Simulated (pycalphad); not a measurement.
An equivalent pycalphad script:

```python
from pycalphad import Database, equilibrium, calculate, variables as v
import numpy as np
db = Database('COST507.tdb')
comps = ['TI', 'SI', 'VA']
phases = ['BCC_A2', 'DIAMOND_A4', 'HCP_A3', 'LIQUID', 'SI2TI', 'SI3TI5', 'SI4TI5', 'SITI', 'SITI3']
eq = equilibrium(db, comps, phases, {v.X('SI'): 0.0141, v.T: np.arange(2600, 499, -40), v.P: 101325, v.N: 1}, output=['HM', 'SM'])
```

Source of the numbers: pycalphad with the COST 507 light-alloy database (1999); pressure 1 atm. These are 1990s assessments: newer ones move some temperatures and phases. Amounts are mole fractions of atoms. Kinetics are ignored, which matters at the lower temperatures.

Results at three of the temperatures:

```
T = 880.00 K, P = 101325 Pa, N = 1 mol of atoms
G = -39810 J/mol, H = 13933 J/mol, S = 61.07 J/(mol K)  (SER reference)
chemical potentials (J/mol): Ti -37204, Si -221997
phase             fraction      x(Ti)      x(Si)
HCP_A3              0.9593     0.9959     0.0041
SITI3               0.0407     0.7500     0.2500
```

```
T = 800.00 K, P = 101325 Pa, N = 1 mol of atoms
G = -35042 J/mol, H = 11429 J/mol, S = 58.09 J/(mol K)  (SER reference)
chemical potentials (J/mol): Ti -32413, Si -218843
phase             fraction      x(Ti)      x(Si)
HCP_A3              0.9582     0.9962     0.0038
SITI3               0.0418     0.7500     0.2500
```

```
T = 600.00 K, P = 101325 Pa, N = 1 mol of atoms
G = -24254 J/mol, H = 5426 J/mol, S = 49.47 J/(mol K)  (SER reference)
chemical potentials (J/mol): Ti -21571, Si -211886
phase             fraction      x(Ti)      x(Si)
HCP_A3              0.9546     0.9971     0.0029
SITI3               0.0454     0.7500     0.2500
```

Changes of the phase set, refined by bisection:

```json
[
 {"T (K)": "1915.6", "phases above": "liquid", "phases below": "bcc + liquid"},
 {"T (K)": "1770.6", "phases above": "bcc + liquid", "phases below": "bcc"},
 {"T (K)": "1180.3", "phases above": "bcc", "phases below": "bcc + SITI3"},
 {"T (K)": "1139.4", "phases above": "bcc + SITI3", "phases below": "hcp + SITI3"}
]
```

Database names, with the compositions (at.%) that they take in these runs: SITI3: Ti 75 Si 25. HCP_A3 is hcp.
